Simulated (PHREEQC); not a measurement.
## Ultrapure water in contact with air or piping: speciation

Model water analysis in mg/L, 25 °C, pH 5.91, pe 2.2:

| constituent | mg/L |
|---|---|
| Na | 0.122 |
| K | 0.00363 |
| Ca | 0.177 |
| Mg | 0.0743 |
| Cl | 0.0261 |
| S(6) as SO4 | 0.663 |
| Alkalinity as HCO3 | 0.38 |
| Br | 0.000248 |
| Ba | 0.00394 |
| Fe(2) | 0.0202 |
| N(-3) as NH4 | 0.00019 |

Cl is adjusted to close the charge balance.
Valence states are taken as typed.

The numbers come from PHREEQC with the ion-association model, wateq4f.dat.

Each row changes one thing in this solution. No solid was allowed to form.

| case | CO2 (mol/kgw) | HCO3- (mol/kgw) | CaSO4 (mol/kgw) | MgSO4 (mol/kgw) | HSO4- (mol/kgw) | FeSO4 (mol/kgw) | SI of Barite (BaSO4) | SI of Siderite (FeCO3) |
|---|---|---|---|---|---|---|---|---|
| as made | 2.05e-5 | 7.46e-6 | 5.73e-9 | 4.66e-9 | 8.07e-10 | 4.18e-10 | -2.76 | -5.11 |
| temperature from 25 to 10 °C at the same typed pH | 2.65e-5 | 7.46e-6 | (withheld) | 3.11e-9 | 5.95e-10 | 3.14e-10 | -2.48 | -5.37 |
| all concentrations times 4 at the same typed pH | 7.13e-5 | 2.61e-5 | 8.61e-8 | (withheld) | 3.15e-9 | 6.27e-9 | -1.58 | (withheld) |
| N(-3) from 0.00019 to 0.00038 mg/L | 2.05e-5 | 7.46e-6 | 5.73e-9 | 4.66e-9 | 8.07e-10 | 4.18e-10 | -2.76 | -5.11 |
| pH from 5.91 to 5.5 at the same alkalinity | 6.64e-5 | 9.41e-6 | 5.72e-9 | (withheld) | 2.07e-9 | 4.17e-10 | -2.76 | (withheld) |

Fill in the missing entries.


- temperature from 25 to 10 °C at the same typed pH, CaSO4 (mol/kgw): 4.95e-9
- all concentrations times 4 at the same typed pH, MgSO4 (mol/kgw): 6.99e-8
- all concentrations times 4 at the same typed pH, SI of Siderite (FeCO3): -3.98
- pH from 5.91 to 5.5 at the same alkalinity, MgSO4 (mol/kgw): 4.65e-9
- pH from 5.91 to 5.5 at the same alkalinity, SI of Siderite (FeCO3): -5.42

At this temperature some constants are extrapolated from 25 °C, and those without enthalpy data are left unchanged.
